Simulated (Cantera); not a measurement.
An adiabatic, constant-pressure homogeneous reactor starts with 10.1 % C2H4, 18.9 % O2, 71.0 % N2, at 1348 K and 0.612 atm.

Cantera simulation using GRI-Mech 3.0 (53 species, 325 reactions); the numbers are that mechanism's predictions, not measurements. GRI-Mech 3.0 was tuned for natural gas; its chemistry of ethylene as a main component is partial and can be far from experiment.

Problem. Predict: time of steepest temperature rise; temperature at 4.00 s; equilibrium temperature; x(O2) at 4.00 s; x(CH2O) at 4.00 s; x(HCO) at 4.00 s; x(H) at 4.00 s.

Solution. 
```
Item                                                                Result
---------------------------------  ---------------------------------------
time of steepest temperature rise                                 0.106 ms
temperature at 4.00 s                                               2748 K
equilibrium temperature                                             2748 K
x(O2) at 4.00 s                    0.00154 (gas-phase equilibrium 0.00154)
x(CH2O) at 4.00 s                  2.09e-9 (gas-phase equilibrium 2.09e-9)
x(HCO) at 4.00 s                   1.89e-7 (gas-phase equilibrium 1.89e-7)
x(H) at 4.00 s                       0.0212 (gas-phase equilibrium 0.0212)
```
